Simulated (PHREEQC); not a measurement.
PHREEQC input (ion-association model, phreeqc.dat):

```
SOLUTION 1
  temp 65
  pressure 10
  units mmol/kgw
  pH 7 charge
  N(5) 48.5
  Pb 5.9
  K 4.7
  Cu(2) 16
END
```

Output (species under 1e-12 mol/kgw left out):

```
Initial solution 1.

-----------------------------Solution composition------------------------------

	Elements           Molality       Moles

	Cu(2)             1.600e-02   1.600e-02
	K                 4.700e-03   4.700e-03
	N(5)              4.850e-02   4.850e-02
	Pb                5.900e-03   5.900e-03

----------------------------Description of solution----------------------------

                                       pH  =   4.183      Charge balance
                                       pe  =   4.000
    Specific Conductance (µS/cm,  65°C)  = 10047
                        Density (g/cm³)  =   0.98524
                               Volume (L)  =   1.02049
                        Activity of water  =   0.999
                 Ionic strength (mol/kgw)  =   6.788e-02
                       Mass of water (kg)  =   1.000e+00
                 Total alkalinity (eq/kg)  =  -3.638e-13
                       Temperature (°C)  =  65.00
                           Pressure (atm)  = 10.00
                  Electrical balance (eq)  =   1.967e-10
 Percent error, 100*(Cat-|An|)/(Cat+|An|)  =   0.00
                               Iterations  =   9
                                  Total H  = 1.110126e+02
                                  Total O  = 5.565180e+01

----------------------------Distribution of species----------------------------

                                               Log       Log       Log    mole V
   Species          Molality    Activity  Molality  Activity     Gamma  cm³/mol

   H+              7.904e-05   6.567e-05    -4.102    -4.183    -0.080      0.00
   OH-             2.480e-09   1.925e-09    -8.606    -8.716    -0.110     -3.72
   H2O             5.551e+01   9.987e-01     1.744    -0.001     0.000     18.37
Cu(2)         1.600e-02
   Cu+2            1.592e-02   6.681e-03    -1.798    -2.175    -0.377    -26.76
   Cu2(OH)2+2      3.841e-05   1.490e-05    -4.416    -4.827    -0.411     (0)
   CuOH+           1.295e-06   1.013e-06    -5.888    -5.994    -0.106     (0)
   Cu(OH)2         3.189e-08   3.239e-08    -7.496    -7.490     0.007     (0)
K             4.700e-03
   K+              4.700e-03   3.656e-03    -2.328    -2.437    -0.109     10.06
N(5)          4.850e-02
   NO3-            4.726e-02   3.636e-02    -1.325    -1.439    -0.114     32.00
   PbNO3+          1.239e-03   9.778e-04    -2.907    -3.010    -0.103     (0)
Pb            5.900e-03
   Pb+2            4.660e-03   1.808e-03    -2.332    -2.743    -0.411    -15.41
   PbNO3+          1.239e-03   9.778e-04    -2.907    -3.010    -0.103     (0)
   PbOH+           6.801e-07   5.368e-07    -6.167    -6.270    -0.103     (0)
   Pb2OH+3         1.819e-07   2.162e-08    -6.740    -7.665    -0.925     (0)
   Pb(OH)2         3.145e-12   3.195e-12   -11.502   -11.496     0.007     (0)

------------------------------Saturation indices-------------------------------

  Phase               SI** log IAP   log K(338 K,  10 atm)

  H2(g)           -16.53    -19.67   -3.14  H2
  H2O(g)           -0.61     -0.00    0.61  H2O
  O2(g)           -38.58    -41.66   -3.08  O2
  Pb(OH)2          -1.31      5.62    6.93  Pb(OH)2

**For a gas, SI = log10(fugacity). Fugacity = pressure * phi / 1 atm.
  For ideal gases, phi = 1.
```

Precipitation was switched off in this run. At this temperature some constants are extrapolated from 25 °C, and those without enthalpy data are left unchanged. Rows of some solids may be left out of the saturation table. The pe isn't typed and stays at its default of 4, so the indices of metals, sulfur and redox gases mean little. Solids whose constants lack an enthalpy keep their 25 °C log K in the table.
